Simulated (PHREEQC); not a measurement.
0.47 mol of Quartz (SiO2) reacts with 1 kg of water at 40 °C by the database's rate law, with 1.7 m² per mol, salt factor 1. O2 is buffered at 0.21 atm. CO2 from the air is kept out. Nothing may precipitate in this run.

All values are PHREEQC results (ion-association model, phreeqc.dat), not measurements.

**Question.** Predict SI of Quartz at time (s) = 126000, 2000000, 5020000.

**Answer.** 
```json
[
 {"time (s)": "126000", "SI of Quartz": "-4.16"},
 {"time (s)": "2000000", "SI of Quartz": "-2.96"},
 {"time (s)": "5020000", "SI of Quartz": "-2.56"}
]
```

Complexes and solids missing from the database can't appear. At this temperature some constants are extrapolated from 25 °C, and those without enthalpy data are left unchanged.
